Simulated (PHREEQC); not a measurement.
Part of a PHREEQC output (ion-association model, phreeqc.dat) (species under 1e-09 mol/kgw left out):

```
Initial solution 1.

-----------------------------Solution composition------------------------------

	Elements           Molality       Moles

	F                 1.908e-02   1.908e-02
	P                 2.800e-04   2.800e-04
	Tma               7.800e-05   7.800e-05

----------------------------Description of solution----------------------------

                                       pH  =   2.473      Charge balance
                                       pe  =   4.000
    Specific Conductance (µS/cm,  25°C)  = 1371
                        Density (g/cm³)  =   0.99725
                               Volume (L)  =   1.00317
                        Activity of water  =   1.000
                 Ionic strength (mol/kgw)  =   3.653e-03
                       Mass of water (kg)  =   1.000e+00
                 Total alkalinity (eq/kg)  =  -1.928e-02
                       Temperature (°C)  =  25.00
                  Electrical balance (eq)  =  -5.846e-14
 Percent error, 100*(Cat-|An|)/(Cat+|An|)  =  -0.00
                               Iterations  =   8
                                  Total H  = 1.110323e+02
                                  Total O  = 5.550734e+01

----------------------------Distribution of species----------------------------

                                               Log       Log       Log    mole V
   Species          Molality    Activity  Molality  Activity     Gamma  cm³/mol

   H+              3.575e-03   3.366e-03    -2.447    -2.473    -0.026      0.00
   H2O             5.551e+01   9.996e-01     1.744    -0.000     0.000     18.07
F             1.908e-02
   HF              1.542e-02   1.544e-02    -1.812    -1.811     0.000     12.50
   F-              3.268e-03   3.058e-03    -2.486    -2.515    -0.029     -1.29
   HF2-            1.934e-04   1.811e-04    -3.714    -3.742    -0.029     22.09
P             2.800e-04
   H2PO4-          1.912e-04   1.793e-04    -3.719    -3.746    -0.028     33.24
   H3PO4           8.879e-05   8.887e-05    -4.052    -4.051     0.000     47.41
   HPO4-2          4.283e-09   3.308e-09    -8.368    -8.480    -0.112      6.82
Tma           7.800e-05
   Tma+            7.800e-05   7.304e-05    -4.108    -4.136    -0.029     (0)

------------------------------Saturation indices-------------------------------

  Phase               SI** log IAP   log K(298 K,   1 atm)

  H2(g)           -12.99    -16.10   -3.10  H2
  H2O(g)           -1.50     -0.00    1.50  H2O
  O2(g)           -57.30    -60.19   -2.89  O2

**For a gas, SI = log10(fugacity). Fugacity = pressure * phi / 1 atm.
  For ideal gases, phi = 1.
```

Question: What share of the F does its main species hold, and what mean charge does dissolved F carry?

Answer: HF holds 81 % of the F; over all its species the charge per F is -0.18.

This is a speciation only: nothing precipitates in the calculation. (CH3)4N+ isn't in the database: it is added as a free cation with an ion size of 4 Å. Rows of some solids may be left out of the saturation table. The pe isn't typed and stays at its default of 4, so the indices of metals, sulfur and redox gases mean little. The printed conductance leaves out ions that have no diffusion coefficient in the database.
